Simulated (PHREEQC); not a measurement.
A made-up water analysis in mg/kgw, 75 °C, pH 6.35: Na 2980; K 1040; Ca 208; Mg 173; Cl 6130; S(6) as SO4 395; Alkalinity as HCO3 286; Si as SiO2 2.71; Ba 2.75; Sr 115.

Valence states are taken as typed.

Model: ion-association model, phreeqc.dat, run in PHREEQC.

The ionic strength comes out as 0.196 mol/kgw. What activity coefficients do Ca+2, Na+, MgHCO3+, HCO3-, SO4-2 get?

Ca+2 0.29, Na+ 0.73, MgHCO3+ 0.70, HCO3- 0.73, SO4-2 0.26.

No solid was allowed to form. Saturation is exceeded, for instance for Barite, Celestite; the values hold only as long as no solid forms. At this temperature some constants are extrapolated from 25 °C, and those without enthalpy data are left unchanged.
